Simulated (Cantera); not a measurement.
## Reactions in the system Cs-H-O

Cantera with NASA thermochemical tables; ideal gases at 1 bar, condensed phases pure. Values are per mole of reaction as written; species without (g) are pure solids or liquids, kept so even where they would boil at 1 bar.

6 CsOH ⇌ 3 H2O(g) + 6 Cs + O3(g)

```
T (K)  ΔH° (kJ)  ΔS° (J/K)  ΔG° (kJ)  log10 K  condensed phases
-----  --------  ---------  --------  -------  ----------------
425      1909.5      714.2    1606.0  -197.38    CsOH(s), Cs(l)
525      1858.6      609.8    1538.4  -153.06    CsOH(s), Cs(l)
625      1815.4      535.7    1480.6  -123.74    CsOH(l), Cs(l)
725      1800.5      513.6    1428.2  -102.89    CsOH(l), Cs(l)
825      1785.9      494.7    1377.8   -87.23    CsOH(l), Cs(l)
925      1771.9      478.6    1329.1   -75.05    CsOH(l), Cs(l)
1025     1758.6      465.1    1282.0   -65.33    CsOH(l), Cs(l)
```
